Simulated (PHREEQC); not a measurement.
PHREEQC input (ion-association model, phreeqc.dat):

```
SOLUTION 1
  temp 25
  units mmol/kgw
  pH 7 charge
  F 63.92
  N(-3) 18.21
  Si 8.9
  Cl 0.56
END
```

Output (species under 1e-12 mol/kgw left out):

```
Initial solution 1.

-----------------------------Solution composition------------------------------

	Elements           Molality       Moles

	Cl                5.600e-04   5.600e-04
	F                 6.392e-02   6.392e-02
	N(-3)             1.821e-02   1.821e-02
	Si                8.900e-03   8.900e-03

----------------------------Description of solution----------------------------

                                       pH  =   2.614      Charge balance
                                       pe  =   4.000
    Specific Conductance (µS/cm,  25°C)  = 2241
                        Density (g/cm³)  =   0.99805
                               Volume (L)  =   1.00379
                        Activity of water  =   0.999
                 Ionic strength (mol/kgw)  =   2.989e-02
                       Mass of water (kg)  =   1.000e+00
                 Total alkalinity (eq/kg)  =  -4.627e-02
                       Temperature (°C)  =  25.00
                  Electrical balance (eq)  =  -3.504e-16
 Percent error, 100*(Cat-|An|)/(Cat+|An|)  =  -0.00
                               Iterations  =  13
                                  Total H  = 1.110960e+02
                                  Total O  = 5.550622e+01

----------------------------Distribution of species----------------------------

                                               Log       Log       Log    mole V
   Species          Molality    Activity  Molality  Activity     Gamma  cm³/mol

   H+              2.781e-03   2.432e-03    -2.556    -2.614    -0.058      0.00
   OH-             4.927e-12   4.160e-12   -11.307   -11.381    -0.074     -3.94
   H2O             5.551e+01   9.993e-01     1.744    -0.000     0.000     18.07
Cl            5.600e-04
   Cl-             5.600e-04   4.738e-04    -3.252    -3.324    -0.073     18.21
F             6.392e-02
   SiF6-2          8.899e-03   4.728e-03    -2.051    -2.325    -0.275     43.10
   HF              7.816e-03   7.870e-03    -2.107    -2.104     0.003     12.50
   F-              2.556e-03   2.158e-03    -2.592    -2.666    -0.074     -1.18
   HF2-            7.667e-05   6.516e-05    -4.115    -4.186    -0.071     22.19
N(-3)         1.821e-02
   NH4+            1.821e-02   1.524e-02    -1.740    -1.817    -0.077     18.08
   NH3             3.548e-09   3.573e-09    -8.450    -8.447     0.003     24.42
Si            8.900e-03
   SiF6-2          8.899e-03   4.728e-03    -2.051    -2.325    -0.275     43.10
   H4SiO4          8.761e-07   8.822e-07    -6.057    -6.054     0.003     52.08

------------------------------Saturation indices-------------------------------

  Phase               SI** log IAP   log K(298 K,   1 atm)

  Chalcedony       -2.50     -6.05   -3.55  SiO2
  H2(g)           -13.28    -16.38   -3.10  H2
  H2O(g)           -1.50     -0.00    1.50  H2O
  NH3(g)          -10.24     -8.45    1.80  NH3
  O2(g)           -56.73    -59.62   -2.89  O2
  Quartz           -2.07     -6.05   -3.98  SiO2
  SiO2(a)          -3.34     -6.05   -2.71  SiO2

**For a gas, SI = log10(fugacity). Fugacity = pressure * phi / 1 atm.
  For ideal gases, phi = 1.
```

No solid was allowed to form. SiF6-2 is the database's only silicon fluoride. Rows of some solids may be left out of the saturation table. The pe isn't typed and stays at its default of 4, so the indices of metals, sulfur and redox gases mean little. The printed conductance leaves out ions that have no diffusion coefficient in the database.
